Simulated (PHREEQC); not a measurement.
Part of a PHREEQC output (ion-association model, phreeqc.dat) (species under 1e-09 mol/kgw left out):

```
Initial solution 1.

-----------------------------Solution composition------------------------------

	Elements           Molality       Moles

	F                 4.500e-02   4.500e-02
	N(-3)             2.100e-02   2.100e-02
	Si                2.100e-04   2.100e-04

----------------------------Description of solution----------------------------

                                       pH  =   3.058      Charge balance
                                       pe  =   4.000
    Specific Conductance (µS/cm,  20°C)  = 2419
                        Density (g/cm³)  =   0.99882
                               Volume (L)  =   1.00245
                        Activity of water  =   0.999
                 Ionic strength (mol/kgw)  =   2.220e-02
                       Mass of water (kg)  =   1.000e+00
                 Total alkalinity (eq/kg)  =  -2.400e-02
                       Temperature (°C)  =  20.00
                  Electrical balance (eq)  =   2.223e-18
 Percent error, 100*(Cat-|An|)/(Cat+|An|)  =   0.00
                               Iterations  =  13
                                  Total H  = 1.111196e+02
                                  Total O  = 5.550622e+01

----------------------------Distribution of species----------------------------

                                               Log       Log       Log    mole V
   Species          Molality    Activity  Molality  Activity     Gamma  cm³/mol

   H+              9.874e-04   8.753e-04    -3.005    -3.058    -0.052      0.00
   H2O             5.551e+01   9.989e-01     1.744    -0.000     0.000     18.05
F             4.500e-02
   HF              2.065e-02   2.076e-02    -1.685    -1.683     0.002     12.26
   F-              2.004e-02   1.728e-02    -1.698    -1.762    -0.064     -1.28
   HF2-            1.523e-03   1.320e-03    -2.817    -2.879    -0.062     21.91
   SiF6-2          2.100e-04   1.202e-04    -3.678    -3.920    -0.242     42.65
N(-3)         2.100e-02
   NH4+            2.100e-02   1.799e-02    -1.678    -1.745    -0.067     17.89
   NH3             8.135e-09   8.177e-09    -8.090    -8.087     0.002     24.19
Si            2.100e-04
   SiF6-2          2.100e-04   1.202e-04    -3.678    -3.920    -0.242     42.65

------------------------------Saturation indices-------------------------------

  Phase               SI** log IAP   log K(293 K,   1 atm)

  Chalcedony       -7.89    -11.50   -3.61  SiO2
  H2(g)           -14.16    -17.24   -3.09  H2
  H2O(g)           -1.63     -0.00    1.63  H2O
  NH3(g)           -9.99     -8.09    1.90  NH3
  O2(g)           -56.68    -59.53   -2.85  O2
  Quartz           -7.44    -11.50   -4.06  SiO2
  SiO2(a)          -8.75    -11.50   -2.75  SiO2

**For a gas, SI = log10(fugacity). Fugacity = pressure * phi / 1 atm.
  For ideal gases, phi = 1.
```

Q: What share of the F does its main species hold, and what mean charge does dissolved F carry?

A: HF holds 46 % of the F; over all its species the charge per F is -0.49.

This is a speciation only: nothing precipitates in the calculation. Species that the database lacks are ignored. SiF6-2 is the database's only silicon fluoride. Rows of some solids may be left out of the saturation table. The pe isn't typed and stays at its default of 4, so the indices of metals, sulfur and redox gases mean little. The printed conductance leaves out ions that have no diffusion coefficient in the database.
